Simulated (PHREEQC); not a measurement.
Part of a PHREEQC output (ion-association model, wateq4f.dat) (species under 1e-09 mol/kgw left out):

```
Initial solution 1.

-----------------------------Solution composition------------------------------

	Elements           Molality       Moles

	Cl                3.580e-01   3.580e-01
	Cu(2)             9.400e-02   9.400e-02

----------------------------Description of solution----------------------------

                                       pH  =   0.883      Charge balance
                                       pe  =   4.000
                        Activity of water  =   0.990
                 Ionic strength (mol/kgw)  =   4.126e-01
                       Mass of water (kg)  =   1.000e+00
                 Total alkalinity (eq/kg)  =  -1.700e-01
                       Temperature (°C)  =  25.00
                  Electrical balance (eq)  =   2.223e-12
 Percent error, 100*(Cat-|An|)/(Cat+|An|)  =   0.00
                               Iterations  =  11
                                  Total H  = 1.111824e+02
                                  Total O  = 5.550622e+01

----------------------------Distribution of species----------------------------

                                               Log       Log       Log    mole V
   Species          Molality    Activity  Molality  Activity     Gamma  cm³/mol

   H+              1.700e-01   1.311e-01    -0.770    -0.883    -0.113      0.00
   H2O             5.551e+01   9.898e-01     1.744    -0.004     0.000     18.07
Cl            3.580e-01
   Cl-             3.376e-01   2.219e-01    -0.472    -0.654    -0.182     (0)
   CuCl+           1.779e-02   1.182e-02    -1.750    -1.927    -0.178     (0)
   CuCl2           1.281e-03   1.408e-03    -2.893    -2.851     0.041     (0)
   CuCl3-          1.670e-06   1.109e-06    -5.777    -5.955    -0.178     (0)
   CuCl4-2         5.356e-09   1.234e-09    -8.271    -8.909    -0.638     (0)
Cu(2)         9.400e-02
   Cu+2            7.493e-02   1.979e-02    -1.125    -1.704    -0.578     (0)
   CuCl+           1.779e-02   1.182e-02    -1.750    -1.927    -0.178     (0)
   CuCl2           1.281e-03   1.408e-03    -2.893    -2.851     0.041     (0)
   CuCl3-          1.670e-06   1.109e-06    -5.777    -5.955    -0.178     (0)
   CuCl4-2         5.356e-09   1.234e-09    -8.271    -8.909    -0.638     (0)
   CuOH+           2.250e-09   1.494e-09    -8.648    -8.826    -0.178     (0)

------------------------------Saturation indices-------------------------------

  Phase               SI** log IAP   log K(298 K,   1 atm)

  Atacamite        -8.77     -1.43    7.34  Cu2(OH)3Cl
  Cu(OH)2          -8.59      0.05    8.64  Cu(OH)2
  H2(g)            -9.77    -12.92   -3.15  H2
  H2O(g)           -1.51     -0.00    1.51  H2O
  Melanothallite   -6.74     -3.01    3.73  CuCl2
  O2(g)           -63.67    -66.56   -2.89  O2
  Tenorite         -7.56      0.06    7.62  CuO

**For a gas, SI = log10(fugacity). Fugacity = pressure * phi / 1 atm.
  For ideal gases, phi = 1.
```

**Question.** What share of the Cu does its main species hold, and what mean charge does dissolved Cu carry?

**Answer.** Cu+2 holds 80 % of the Cu; over all its species the charge per Cu is 1.78.

Precipitation was switched off in this run. Rows of some solids may be left out of the saturation table. The pe isn't typed and stays at its default of 4, so the indices of metals, sulfur and redox gases mean little.
